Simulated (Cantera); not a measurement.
Mixture: C2H4 : O2 : N2 = 1 : 4.76 : 17.9 (molar parts), at 2.07 atm, adiabatic and at constant volume. Ignition delay is the time to a rise of 400 K.

Cantera simulation using GRI-Mech 3.0 (53 species, 325 reactions); the numbers are that mechanism's predictions, not measurements. GRI-Mech 3.0 was tuned for natural gas; its chemistry of ethylene as a main component is partial and can be far from experiment. Where the delays flatten at high temperature, the 400 K rule measures the pace of heat release, not the induction time.

Task: What does this change do: pressure from 2.07 atm to 3.26 atm?

Result: 
```tsv
quantity	before	after
delay at 1223 K	0.250 ms	0.317 ms
delay at 1323 K	56.9 µs	47.7 µs
delay at 1423 K	27.5 µs	19.8 µs
delay at 1523 K	16.7 µs	11.4 µs
apparent activation energy between 1473 and 1573 K	84 kJ/mol	91 kJ/mol
```

Task: What does this change do: O2 4.76 to 1.7 parts?

Result: 
```
quantity                                               before      after
--------------------------------------------------  ---------  ---------
delay at 1223 K                                      0.250 ms   0.451 ms
delay at 1323 K                                       56.9 µs    80.2 µs
delay at 1423 K                                       27.5 µs    37.8 µs
delay at 1523 K                                       16.7 µs    23.4 µs
apparent activation energy between 1473 and 1573 K  84 kJ/mol  79 kJ/mol
```

Task: What does this change do: pressure from 2.07 atm to 3.06 atm?

Result: 
| quantity | before | after |
|---|---|---|
| delay at 1223 K | 0.250 ms | 0.306 ms |
| delay at 1323 K | 56.9 µs | 48.5 µs |
| delay at 1423 K | 27.5 µs | 20.7 µs |
| delay at 1523 K | 16.7 µs | 12.0 µs |
| apparent activation energy between 1473 and 1573 K | 84 kJ/mol | 90 kJ/mol |
